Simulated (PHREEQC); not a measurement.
Predominance of Cd at 25 °C: total Cd 0.0004 mol/kgw, in an inert sodium salt; pH is set by adding NaOH or an inert acid, and the ionic strength runs from 0.012 to 0.54 mol/kgw over the map. No CO2 enters from the air. The second axis is log10 of total C(4) in mol/kgw; Cd is present as Cd, under 0.21 atm of O2. The run lets Cd(OH)2, Otavite precipitate or redissolve, and no other solid.  Each point names the form that holds most of the Cd.

Equilibrium calculation in PHREEQC: ion-association model, wateq4f.dat.

```
log total C(4) | pH from 4 to 13 in steps of 0.56
    -1 | b b a a a a a a a a a a a a c c c
 -1.33 | b b a a a a a a a a a a a a c c c
 -1.67 | b b b a a a a a a a a a a a c c c
    -2 | b b b a a a a a a a a a a a c c c
 -2.33 | b b b a a a a a a a a a a a c c c
 -2.67 | b b b a a a a a a a a a a a c c c
    -3 | b b b b a a a a a a a a a c c c c
 -3.33 | b b b b a a a a a a a a a c c c c
 -3.67 | b b b b b b a a a a a c c c c c c
    -4 | b b b b b b b b b c c c c c c c c
 -4.33 | b b b b b b b b b c c c c c c c c
 -4.67 | b b b b b b b b b c c c c c c c c
    -5 | b b b b b b b b b c c c c c c c c
```

Key: a = Otavite (solid), b = Cd+2, c = Cd(OH)2 (solid).

Phases and species missing from the database can't appear, and slow reactions may keep a real system off this map.
